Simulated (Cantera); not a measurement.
Input: 1 mol c-C4F8, 0.25 mol F2, equilibrated at 1225 K and 0.133 bar.

Cantera equilibrium calculation (NASA polynomials, part measured and part estimated; ideal gas, pure solids and liquids). Candidate condensed phases: C; 13 gas species. The feed counts by its element totals alone. Gases not in the tables: C2F6 and larger saturated fluorocarbons. Equilibrium is a limit: real reactors are often held back by kinetics, nucleation or transport.

Base state: CF4 1.000 (mole fractions); condensed: C(graphite).

What changes in the equilibrium state with this change: c-C4F8 replaced by CHF3?


```tsv
species	before	after
HF	0	0.615
CF4	1.000	0.385
C(graphite), mol	1.88	0.375
```
Further candidate phases: C6H6, C7H8, C8H18.
